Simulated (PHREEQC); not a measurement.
HCl is added in steps, without added water, to 1 kg of water holding 22 mmol/kgw LiOH and 0.00059 mmol/kgw H4SiO4, at 37 °C. Oxygen is held at 0.21 atm. The system is closed to CO2. Only these solids could form: SiO2(a).

Base run: PHREEQC, ion-association model, phreeqc.dat. Each further column changes one thing. The table gives pH.

```tsv
HCl added (mol)	base	LiOH from 0.022 to 0.0198 mol/kgw	0.002 mol/kgw Na2SO4 added	no solid may form
0	11.90	(withheld)	11.89	11.90
0.006875	11.73	(withheld)	11.73	11.73
0.01203	11.55	(withheld)	11.55	11.55
0.01891	11.04	10.51	11.04	11.04
0.02406	2.74	(withheld)	2.79	2.74
0.03094	2.11	2.01	2.15	2.11
0.03609	1.91	1.85	1.94	1.91
0.04297	1.75	(withheld)	1.77	1.75
0.04813	1.65	(withheld)	1.67	1.65
0.055	1.55	1.53	1.57	1.55
```

Question: Fill in the missing entries.

Answer: 
- 0, LiOH from 0.022 to 0.0198 mol/kgw: 11.85
- 0.006875, LiOH from 0.022 to 0.0198 mol/kgw: 11.67
- 0.01203, LiOH from 0.022 to 0.0198 mol/kgw: 11.45
- 0.02406, LiOH from 0.022 to 0.0198 mol/kgw: 2.43
- 0.04297, LiOH from 0.022 to 0.0198 mol/kgw: 1.70
- 0.04813, LiOH from 0.022 to 0.0198 mol/kgw: 1.62

Constants without temperature data keep their 25 °C values here. Solids allowed in the column '0.002 mol/kgw Na2SO4 added': SiO2(a), Halite.
